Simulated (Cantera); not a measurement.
An isothermal, constant-pressure homogeneous reactor starts with 0.566 % C₂H₄, 0.208 % O₂, 99.2 % N₂, at 1075 K and 780000 Pa.

Cantera simulation using GRI-Mech 3.0 (53 species, 325 reactions); the numbers are that mechanism's predictions, not measurements. GRI-Mech 3.0 was tuned for natural gas; its chemistry of ethylene as a main component is partial and can be far from experiment. GRI-Mech 3.0 stops at C3 and has no aromatics, soot or wall deposition, so with more carbon than oxygen in the feed, carbon stays in small species such as C2H2 where larger ones or solid carbon would form.

Problem. Predict: x(C₂H₄) at 1.00 s; x(O₂) at 1.00 s; x(CO) at 1.00 s.

Solution. 
```
Quantity                                             Result
-----------------  ----------------------------------------
x(C₂H₄) at 1.00 s  0.00332 (gas-phase equilibrium 0.000168)
x(O₂) at 1.00 s      3.16e-7 (gas-phase equilibrium <1e-12)
x(CO) at 1.00 s     0.00278 (gas-phase equilibrium 0.00415)
```
